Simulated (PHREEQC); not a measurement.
## Brine: an equilibrium model

Make-up at 25 °C and 50 atm: 5.1 mol/kgw NaCl, 0.051 mol/kgw BaCl2 and 3.1 mol/kgw MgCl2. Closed to the air; pH follows from the charge balance.

All values are PHREEQC results (Pitzer model, pitzer.dat), not measurements.

Each row changes one thing in this solution. This is a speciation only: nothing precipitates in the calculation.

```json
[
 {"case": "as made", "pH": "3.12", "ionic strength (mol/kgw)": "14.6", "SI of Halite (NaCl)": "+1.25"},
 {"case": "temperature from 25 to 15 °C", "pH": "3.23", "ionic strength (mol/kgw)": "14.6", "SI of Halite (NaCl)": "(withheld)"},
 {"case": "0.61 mol/kgw KOH added", "pH": "8.50", "ionic strength (mol/kgw)": "(withheld)", "SI of Halite (NaCl)": "+1.04"},
 {"case": "diluted 5-fold with water", "pH": "6.02", "ionic strength (mol/kgw)": "2.91", "SI of Halite (NaCl)": "(withheld)"},
 {"case": "MgCl2 left out", "pH": "6.47", "ionic strength (mol/kgw)": "5.25", "SI of Halite (NaCl)": "(withheld)"}
]
```

Problem. Some entries are withheld; supply them.

Solution. 
- temperature from 25 to 15 °C, SI of Halite (NaCl): +1.31
- 0.61 mol/kgw KOH added, ionic strength (mol/kgw): 13.9
- diluted 5-fold with water, SI of Halite (NaCl): -1.49
- MgCl2 left out, SI of Halite (NaCl): -0.27

Species that the database lacks are ignored. Some of these states are supersaturated (in Halite, Brucite, for instance). In brines, pH and single-ion activities rest on the MacInnes convention. Under pressure, the constants of complexes without a molar volume in the database are unreliable.
